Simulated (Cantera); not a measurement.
A perfectly stirred reactor is fed with C₂H₄ : O₂ : N₂ = 1 : 1.76 : 6.64 (molar parts), equivalence ratio 1.7, at 7500 Torr; it is adiabatic with a 675 K inlet, and is followed from long to short residence time, starting on the burning branch (τ in s: 0.12, 0.048, 0.019, 0.0076, 0.003, 0.0012, 0.00048, 0.00019, 7.7e-05).

Detailed kinetics in Cantera: GRI-Mech 3.0 (53 species, 325 reactions). GRI-Mech 3.0 was tuned for natural gas; its chemistry of ethylene as a main component is partial and can be far from experiment.

Problem. Predict: blow-out, bracketed by the residence times tried; x(C₂H₄) at τ = 0.120 s; x(O₂) at τ = 0.120 s; x(CH₃) at τ = 0.120 s; x(H) at τ = 0.120 s; x(O) at τ = 0.120 s; x(C₂H₄) at τ = 3.00 ms; x(O₂) at τ = 3.00 ms; x(CH₃) at τ = 3.00 ms; x(H) at τ = 3.00 ms; x(O) at τ = 3.00 ms.

Solution. 
| Item | Value |
|---|---|
| blow-out, bracketed by the residence times tried | burning at 77.0 µs, the shortest tried |
| x(C₂H₄) at τ = 0.120 s | 4.77e-7 |
| x(O₂) at τ = 0.120 s | 7.17e-6 |
| x(CH₃) at τ = 0.120 s | 3.99e-6 |
| x(H) at τ = 0.120 s | 0.00116 |
| x(O) at τ = 0.120 s | 2.60e-6 |
| x(C₂H₄) at τ = 3.00 ms | 1.45e-5 |
| x(O₂) at τ = 3.00 ms | 0.000170 |
| x(CH₃) at τ = 3.00 ms | 8.73e-5 |
| x(H) at τ = 3.00 ms | 0.00159 |
| x(O) at τ = 3.00 ms | 5.70e-6 |
